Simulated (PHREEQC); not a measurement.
HCl is added in steps, without added water, to 1 kg of water holding 0.003 mol LiOH and 0.00021 mol H4SiO4, at 25 °C. O2 is buffered at 0.21 atm. No CO2 enters from the air. Solids allowed: SiO2(a). Others were left out.

Base run: PHREEQC, ion-association model, phreeqc.dat. Each further column changes one thing. The table gives pH.

```json
[
 {"HCl added (mol)": "0", "base": "11.41", "0.0045 mol/kgw Pb(NO3)2 added": "5.45", "H4SiO4 from 0.00021 to 0.000105 mol/kgw": "11.43", "no solid may form": "11.41"},
 {"HCl added (mol)": "0.0006667", "base": "11.30", "0.0045 mol/kgw Pb(NO3)2 added": "5.43", "H4SiO4 from 0.00021 to 0.000105 mol/kgw": "11.32", "no solid may form": "11.30"},
 {"HCl added (mol)": "0.001667", "base": "11.02", "0.0045 mol/kgw Pb(NO3)2 added": "5.41", "H4SiO4 from 0.00021 to 0.000105 mol/kgw": "11.06", "no solid may form": "11.02"},
 {"HCl added (mol)": "0.002333", "base": "10.65", "0.0045 mol/kgw Pb(NO3)2 added": "5.40", "H4SiO4 from 0.00021 to 0.000105 mol/kgw": "10.73", "no solid may form": "10.65"},
 {"HCl added (mol)": "0.003333", "base": "3.50", "0.0045 mol/kgw Pb(NO3)2 added": "___", "H4SiO4 from 0.00021 to 0.000105 mol/kgw": "3.50", "no solid may form": "3.50"},
 {"HCl added (mol)": "0.004", "base": "3.03", "0.0045 mol/kgw Pb(NO3)2 added": "___", "H4SiO4 from 0.00021 to 0.000105 mol/kgw": "3.03", "no solid may form": "3.03"},
 {"HCl added (mol)": "0.004667", "base": "2.81", "0.0045 mol/kgw Pb(NO3)2 added": "2.83", "H4SiO4 from 0.00021 to 0.000105 mol/kgw": "2.81", "no solid may form": "2.81"},
 {"HCl added (mol)": "0.005667", "base": "2.61", "0.0045 mol/kgw Pb(NO3)2 added": "2.62", "H4SiO4 from 0.00021 to 0.000105 mol/kgw": "2.61", "no solid may form": "2.61"},
 {"HCl added (mol)": "0.006333", "base": "2.51", "0.0045 mol/kgw Pb(NO3)2 added": "___", "H4SiO4 from 0.00021 to 0.000105 mol/kgw": "2.51", "no solid may form": "2.51"},
 {"HCl added (mol)": "0.007333", "base": "2.40", "0.0045 mol/kgw Pb(NO3)2 added": "2.41", "H4SiO4 from 0.00021 to 0.000105 mol/kgw": "2.40", "no solid may form": "2.40"},
 {"HCl added (mol)": "0.008", "base": "2.34", "0.0045 mol/kgw Pb(NO3)2 added": "2.35", "H4SiO4 from 0.00021 to 0.000105 mol/kgw": "2.34", "no solid may form": "2.34"}
]
```

Problem. Some entries are withheld; supply them.

Solution. 
- 0.003333, 0.0045 mol/kgw Pb(NO3)2 added: 3.52
- 0.004, 0.0045 mol/kgw Pb(NO3)2 added: 3.05
- 0.006333, 0.0045 mol/kgw Pb(NO3)2 added: 2.53

 The database's Pb(OH)2 solid is less soluble than what usually precipitates. Solids allowed in the column '0.0045 mol/kgw Pb(NO3)2 added': SiO2(a), Pb(OH)2.
